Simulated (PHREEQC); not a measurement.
Dissolve 0.01 mol H2SO4, 0.0025 mol CuSO4, 0.00031 mol Na2SO4 and 0.0087 mol Sr(NO3)2 per kg of water at 20 °C. Closed to the air; pH follows from the charge balance.

Model: ion-association model, phreeqc.dat, run in PHREEQC.

Question: The ionic strength comes out as 0.0494 mol/kgw. What activity coefficients do NO3-, Cu+2, Sr+2, NaSO4-, Na+ get?

Answer: NO3- 0.81, Cu+2 0.49, Sr+2 0.48, NaSO4- 0.83, Na+ 0.83.

Precipitation was switched off in this run. The solution is supersaturated, for example in Celestite, so a real one may precipitate; this is no full list. Species that the database lacks are ignored.
